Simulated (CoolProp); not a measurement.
A simple Rankine cycle with R1234ze(Z): condensing at 322.15 K, boiler at 1.03 MPa, turbine inlet 439 K, turbine efficiency 0.6, pump efficiency 0.8, no recuperator. Each further row changes one setting.

Model: reference Helmholtz-energy equation of state, Akasaka 2019, in CoolProp.

```csv
case,thermal efficiency (%),net work (kJ/kg),heat in (kJ/kg),turbine exit temperature (K),volume ratio over the turbine
as stated,…,16.4,302,415.9,2.73
condensing temperature 314.15 K,…,20.3,313,411.1,3.46
boiler pressure 0.721 MPa,3.6,11.0,306,424.8,1.89
turbine efficiency 0.5,4.5,13.5,302,418.6,…
```

### Question
Some entries are withheld; supply them.

### Answer

- as stated, thermal efficiency (%): 5.4
- condensing temperature 314.15 K, thermal efficiency (%): 6.5
- turbine efficiency 0.5, volume ratio over the turbine: 2.75
